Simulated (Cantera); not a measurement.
What does this Cantera script print?

```python
import numpy as np
import cantera as ct

gas_names = [...]  # 123 gases of nasa_gas.yaml made of C, H, O, Si
cond_names = """
    C(gr) C6H6(L) C7H8(L) C8H18(L),n-octa H2O(s) H2O(L) Si(cr) Si(L) SiC(b) SiO2(Lqz) SiO2(hqz) SiO2(L)
""".split()


# ... load() reads the species with a 1 bar reference pressure and builds the phases ...
atoms = {
    'Si': {'Si': 1},
    'CO2': {'C': 1, 'O': 2},
    'H2': {'H': 2},
}
top_T = {'C(gr)': 4500, 'SiC(b)': 3050}  # K; cautious upper limits of use, not melting points


# ... equilibrate(T, P, feed) seeds the gas with the atoms and calls Mixture.equilibrate('TP', solver="vcs", rtol=1e-11, max_steps=5000) ...
results = []
P = 110000  # Pa
for T in [1300, 1325, 1350, 1375, 1400, 1425, 1450, 1475, 1500, 1525, 1550, 1575, 1600, 1625]:
    for m in [0.24, 0.38, 0.61, 0.98, 1.6, 2.5, 4, 6.5, 10, 17]:
        feed = {'Si': 1, 'CO2': m, 'H2': 29}  # mol
        mix = equilibrate(T, P, feed)
        results.append((T, P, feed, dict(zip(mix.species_names, mix.species_moles))))

for T, P, feed, n in results:
    print(f"{T:7g} {feed['CO2']:10.4g}  " + (" + ".join(c for c in cond_names if n.get(c, 0) > 1e-12) or "gas only"))
```

Result:

```
   1300       0.24  Si(cr) + SiC(b) + SiO2(hqz)
   1300       0.38  Si(cr) + SiC(b) + SiO2(hqz)
   1300       0.61  SiC(b) + SiO2(hqz)
   1300       0.98  C(gr) + SiC(b) + SiO2(hqz)
   1300        1.6  C(gr) + SiO2(hqz)
   1300        2.5  SiO2(hqz)
   1300          4  SiO2(hqz)
   1300        6.5  SiO2(hqz)
   1300         10  SiO2(hqz)
   1300         17  SiO2(hqz)
   1325       0.24  Si(cr) + SiC(b) + SiO2(hqz)
   1325       0.38  Si(cr) + SiC(b) + SiO2(hqz)
   1325       0.61  SiC(b) + SiO2(hqz)
   1325       0.98  C(gr) + SiC(b) + SiO2(hqz)
   1325        1.6  C(gr) + SiO2(hqz)
   1325        2.5  SiO2(hqz)
   1325          4  SiO2(hqz)
   1325        6.5  SiO2(hqz)
   1325         10  SiO2(hqz)
   1325         17  SiO2(hqz)
   1350       0.24  Si(cr) + SiC(b) + SiO2(hqz)
   1350       0.38  Si(cr) + SiC(b) + SiO2(hqz)
   1350       0.61  SiC(b) + SiO2(hqz)
   1350       0.98  C(gr) + SiC(b) + SiO2(hqz)
   1350        1.6  C(gr) + SiO2(hqz)
   1350        2.5  SiO2(hqz)
   1350          4  SiO2(hqz)
   1350        6.5  SiO2(hqz)
   1350         10  SiO2(hqz)
   1350         17  SiO2(hqz)
   1375       0.24  Si(cr) + SiC(b) + SiO2(hqz)
   1375       0.38  Si(cr) + SiC(b) + SiO2(hqz)
   1375       0.61  SiC(b) + SiO2(hqz)
   1375       0.98  C(gr) + SiC(b) + SiO2(hqz)
   1375        1.6  C(gr) + SiO2(hqz)
   1375        2.5  SiO2(hqz)
   1375          4  SiO2(hqz)
   1375        6.5  SiO2(hqz)
   1375         10  SiO2(hqz)
   1375         17  SiO2(hqz)
   1400       0.24  Si(cr) + SiC(b) + SiO2(hqz)
   1400       0.38  Si(cr) + SiC(b) + SiO2(hqz)
   1400       0.61  SiC(b) + SiO2(hqz)
   1400       0.98  C(gr) + SiC(b) + SiO2(hqz)
   1400        1.6  C(gr) + SiO2(hqz)
   1400        2.5  SiO2(hqz)
   1400          4  SiO2(hqz)
   1400        6.5  SiO2(hqz)
   1400         10  SiO2(hqz)
   1400         17  SiO2(hqz)
   1425       0.24  Si(cr) + SiC(b) + SiO2(hqz)
   1425       0.38  Si(cr) + SiC(b) + SiO2(hqz)
   1425       0.61  SiC(b) + SiO2(hqz)
   1425       0.98  C(gr) + SiC(b) + SiO2(hqz)
   1425        1.6  C(gr) + SiO2(hqz)
   1425        2.5  SiO2(hqz)
   1425          4  SiO2(hqz)
   1425        6.5  SiO2(hqz)
   1425         10  SiO2(hqz)
   1425         17  SiO2(hqz)
   1450       0.24  Si(cr) + SiC(b) + SiO2(hqz)
   1450       0.38  Si(cr) + SiC(b) + SiO2(hqz)
   1450       0.61  SiC(b) + SiO2(hqz)
   1450       0.98  C(gr) + SiC(b) + SiO2(hqz)
   1450        1.6  C(gr) + SiO2(hqz)
   1450        2.5  SiO2(hqz)
   1450          4  SiO2(hqz)
   1450        6.5  SiO2(hqz)
   1450         10  SiO2(hqz)
   1450         17  SiO2(hqz)
   1475       0.24  Si(cr) + SiC(b) + SiO2(hqz)
   1475       0.38  Si(cr) + SiC(b) + SiO2(hqz)
   1475       0.61  SiC(b) + SiO2(hqz)
   1475       0.98  C(gr) + SiC(b) + SiO2(hqz)
   1475        1.6  C(gr) + SiO2(hqz)
   1475        2.5  SiO2(hqz)
   1475          4  SiO2(hqz)
   1475        6.5  SiO2(hqz)
   1475         10  SiO2(hqz)
   1475         17  SiO2(hqz)
   1500       0.24  Si(cr) + SiC(b) + SiO2(hqz)
   1500       0.38  Si(cr) + SiC(b) + SiO2(hqz)
   1500       0.61  SiC(b) + SiO2(hqz)
   1500       0.98  SiC(b) + SiO2(hqz)
   1500        1.6  C(gr) + SiO2(hqz)
   1500        2.5  SiO2(hqz)
   1500          4  SiO2(hqz)
   1500        6.5  SiO2(hqz)
   1500         10  SiO2(hqz)
   1500         17  SiO2(hqz)
   1525       0.24  Si(cr) + SiC(b) + SiO2(hqz)
   1525       0.38  Si(cr) + SiC(b) + SiO2(hqz)
   1525       0.61  SiC(b) + SiO2(hqz)
   1525       0.98  SiC(b) + SiO2(hqz)
   1525        1.6  C(gr) + SiO2(hqz)
   1525        2.5  SiO2(hqz)
   1525          4  SiO2(hqz)
   1525        6.5  SiO2(hqz)
   1525         10  SiO2(hqz)
   1525         17  SiO2(hqz)
   1550       0.24  Si(cr) + SiC(b) + SiO2(hqz)
   1550       0.38  Si(cr) + SiC(b) + SiO2(hqz)
   1550       0.61  SiC(b) + SiO2(hqz)
   1550       0.98  SiC(b) + SiO2(hqz)
   1550        1.6  C(gr) + SiC(b) + SiO2(hqz)
   1550        2.5  SiO2(hqz)
   1550          4  SiO2(hqz)
   1550        6.5  SiO2(hqz)
   1550         10  SiO2(hqz)
   1550         17  SiO2(hqz)
   1575       0.24  Si(cr) + SiC(b) + SiO2(hqz)
   1575       0.38  Si(cr) + SiC(b) + SiO2(hqz)
   1575       0.61  SiC(b) + SiO2(hqz)
   1575       0.98  SiC(b) + SiO2(hqz)
   1575        1.6  SiC(b) + SiO2(hqz)
   1575        2.5  SiO2(hqz)
   1575          4  SiO2(hqz)
   1575        6.5  SiO2(hqz)
   1575         10  SiO2(hqz)
   1575         17  SiO2(hqz)
   1600       0.24  Si(cr) + SiC(b) + SiO2(hqz)
   1600       0.38  Si(cr) + SiC(b) + SiO2(hqz)
   1600       0.61  SiC(b) + SiO2(hqz)
   1600       0.98  SiC(b) + SiO2(hqz)
   1600        1.6  SiC(b) + SiO2(hqz)
   1600        2.5  SiO2(hqz)
   1600          4  SiO2(hqz)
   1600        6.5  SiO2(hqz)
   1600         10  SiO2(hqz)
   1600         17  SiO2(hqz)
   1625       0.24  Si(cr) + SiC(b) + SiO2(hqz)
   1625       0.38  Si(cr) + SiC(b) + SiO2(hqz)
   1625       0.61  SiC(b) + SiO2(hqz)
   1625       0.98  SiC(b) + SiO2(hqz)
   1625        1.6  SiC(b) + SiO2(hqz)
   1625        2.5  SiO2(hqz)
   1625          4  SiO2(hqz)
   1625        6.5  SiO2(hqz)
   1625         10  SiO2(hqz)
   1625         17  SiO2(hqz)
```

Equilibrium computed with Cantera from the NASA thermochemical tables; the gas is ideal and each condensed phase is pure. Mutual solubility and eutectic melting of coexisting phases are not modelled. The tables hold silica as quartz up to 1696 K and as liquid above; real silica turns to tridymite and cristobalite and melts near 1996 K.
